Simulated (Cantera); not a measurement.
Charge: 1 mol Si, 1.2 mol NH3, 15 mol CO, equilibrated at 0.100 bar.

Equilibrium computed with Cantera from the NASA thermochemical tables; the gas is ideal and each condensed phase is pure. Candidate condensed phases: C, C6H6, C7H8, C8H18, H2O, Si, SiC, SiO2, Si2N2O, Si3N4; 151 gas species. Rates play no part. All values below are at 1800 K.

Base state: CO 0.833, H2 0.103, N2 0.0344, SiO 0.0288, H 0.000364, HCN 0.000147, CO2 1.29e-5 (mole fractions); condensed: SiC(s).

**Question.** What changes in the equilibrium state with this change: NH3 from 1.2 to 15 mol?

**Answer.** 
| species | before | after |
|---|---|---|
| H2 | 0.103 | 0.499 |
| CO | 0.833 | 0.322 |
| N2 | 0.0344 | 0.166 |
| SiO | 0.0288 | 0.0115 |
| CO2 | 1.29e-5 | 1.96e-6 |
| HCN | 0.000147 | 0.000698 |
| SiC(s), mol | 0.499 | 0.483 |
